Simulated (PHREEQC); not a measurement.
PHREEQC input (ion-association model, wateq4f.dat):

```
SOLUTION 1
  temp 25
  units mol/kgw
  pH 7 charge
  Cl 0.022
  Sr 0.011
  S(6) 0.078
  Na 0.156
END
```

Output (species under 1e-08 mol/kgw left out):

```
Initial solution 1.

-----------------------------Solution composition------------------------------

	Elements           Molality       Moles

	Cl                2.200e-02   2.200e-02
	Na                1.560e-01   1.560e-01
	S(6)              7.800e-02   7.800e-02
	Sr                1.100e-02   1.100e-02

----------------------------Description of solution----------------------------

                                       pH  =   7.196      Charge balance
                                       pe  =   4.000
                        Activity of water  =   0.996
                 Ionic strength (mol/kgw)  =   2.206e-01
                       Mass of water (kg)  =   1.000e+00
                 Total alkalinity (eq/kg)  =  -2.964e-17
                       Temperature (°C)  =  25.00
                  Electrical balance (eq)  =   1.344e-14
 Percent error, 100*(Cat-|An|)/(Cat+|An|)  =   0.00
                               Iterations  =   6
                                  Total H  = 1.110124e+02
                                  Total O  = 5.581822e+01

----------------------------Distribution of species----------------------------

                                               Log       Log       Log    mole V
   Species          Molality    Activity  Molality  Activity     Gamma  cm³/mol

   OH-             2.240e-07   1.566e-07    -6.650    -6.805    -0.156     (0)
   H+              8.020e-08   6.366e-08    -7.096    -7.196    -0.100      0.00
   H2O             5.551e+01   9.958e-01     1.744    -0.002     0.000     18.07
Cl            2.200e-02
   Cl-             2.200e-02   1.549e-02    -1.658    -1.810    -0.152     (0)
Na            1.560e-01
   Na+             1.438e-01   1.062e-01    -0.842    -0.974    -0.132     (0)
   NaSO4-          1.223e-02   9.049e-03    -1.913    -2.043    -0.131     (0)
S(6)          7.800e-02
   SO4-2           6.030e-02   1.700e-02    -1.220    -1.769    -0.550     (0)
   NaSO4-          1.223e-02   9.049e-03    -1.913    -2.043    -0.131     (0)
   SrSO4           5.476e-03   5.761e-03    -2.262    -2.239     0.022     (0)
   HSO4-           1.457e-07   1.052e-07    -6.836    -6.978    -0.141     (0)
Sr            1.100e-02
   Sr+2            5.524e-03   1.738e-03    -2.258    -2.760    -0.502     (0)
   SrSO4           5.476e-03   5.761e-03    -2.262    -2.239     0.022     (0)

------------------------------Saturation indices-------------------------------

  Phase               SI** log IAP   log K(298 K,   1 atm)

  Celestite         2.10     -4.53   -6.63  SrSO4
  H2(g)           -22.39    -25.54   -3.15  H2
  H2O(g)           -1.51     -0.00    1.51  H2O
  Halite           -4.37     -2.78    1.58  NaCl
  Mirabilite       -2.62     -3.74   -1.11  Na2SO4:10H2O
  O2(g)           -38.41    -41.30   -2.89  O2
  Thenardite       -3.54     -3.72   -0.18  Na2SO4

**For a gas, SI = log10(fugacity). Fugacity = pressure * phi / 1 atm.
  For ideal gases, phi = 1.
```

This is a speciation only: nothing precipitates in the calculation. Saturation is exceeded, for instance for Celestite; the values hold only as long as no solid forms. Complexes and solids missing from the database can't appear. Rows of some solids may be left out of the saturation table. The pe isn't typed and stays at its default of 4, so the indices of metals, sulfur and redox gases mean little.
